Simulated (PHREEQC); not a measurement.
Part of a PHREEQC output (ion-association model, wateq4f.dat) (species under 1e-09 mol/kgw left out):

```
Initial solution 1.

-----------------------------Solution composition------------------------------

	Elements           Molality       Moles

	F                 3.449e-01   3.449e-01
	Na                1.900e-03   1.900e-03
	Si                5.700e-02   5.700e-02

----------------------------Description of solution----------------------------

                                       pH  =   1.104      Charge balance
                                       pe  =   4.000
                        Activity of water  =   0.997
                 Ionic strength (mol/kgw)  =   1.521e-01
                       Mass of water (kg)  =   1.000e+00
                 Total alkalinity (eq/kg)  =  -3.430e-01
                       Temperature (°C)  =  80.00
                  Electrical balance (eq)  =   1.210e-12
 Percent error, 100*(Cat-|An|)/(Cat+|An|)  =   0.00
                               Iterations  =  14
                                  Total H  = 1.111783e+02
                                  Total O  = 5.553167e+01

----------------------------Distribution of species----------------------------

                                               Log       Log       Log    mole V
   Species          Molality    Activity  Molality  Activity     Gamma  cm³/mol

   H+              9.957e-02   7.875e-02    -1.002    -1.104    -0.102      0.00
   H2O             5.551e+01   9.966e-01     1.744    -0.001     0.000     18.54
F             3.449e-01
   SiF6-2          5.064e-02   1.471e-02    -1.296    -1.832    -0.537     (0)
   HF              3.988e-02   4.130e-02    -1.399    -1.384     0.015     (0)
   H2F2            4.897e-04   5.071e-04    -3.310    -3.295     0.015     (0)
   F-              1.678e-04   1.181e-04    -3.775    -3.928    -0.152     (0)
   HF2-            2.969e-05   2.091e-05    -4.527    -4.680    -0.152     (0)
   NaF             9.150e-08   9.476e-08    -7.039    -7.023     0.015     (0)
Na            1.900e-03
   Na+             1.900e-03   1.394e-03    -2.721    -2.856    -0.134     (0)
   NaF             9.150e-08   9.476e-08    -7.039    -7.023     0.015     (0)
Si            5.700e-02
   SiF6-2          5.064e-02   1.471e-02    -1.296    -1.832    -0.537     (0)
   H4SiO4          6.364e-03   6.591e-03    -2.196    -2.181     0.015     (0)

------------------------------Saturation indices-------------------------------

  Phase               SI** log IAP   log K(353 K,   1 atm)

  Chalcedony        0.83     -2.18   -3.01  SiO2
  Cristobalite      0.78     -2.18   -2.96  SiO2
  H2(g)           -10.21    -13.56   -3.35  H2
  H2O(g)           -0.31     -0.00    0.31  H2O
  O2(g)           -47.18    -50.28   -3.11  O2
  Quartz            1.12     -2.18   -3.30  SiO2
  Silicagel         0.33     -2.18   -2.51  SiO2
  SiO2(a)           0.15     -2.18   -2.33  SiO2

**For a gas, SI = log10(fugacity). Fugacity = pressure * phi / 1 atm.
  For ideal gases, phi = 1.
```

Question: What share of the F does its main species hold, and what mean charge does dissolved F carry?

Answer: SiF6-2 holds 88 % of the F; over all its species the charge per F is -0.29.

Precipitation was switched off in this run. Examples of supersaturated solids here: SiO2(a), Quartz (slow to form). Others may be too. Away from 25 °C the constants follow the database's enthalpies or fits; those with neither stay at their 25 °C values. SiF6-2 is the database's only silicon fluoride. Rows of some solids may be left out of the saturation table. The pe isn't typed and stays at its default of 4, so the indices of metals, sulfur and redox gases mean little. Solids whose constants lack an enthalpy keep their 25 °C log K in the table.
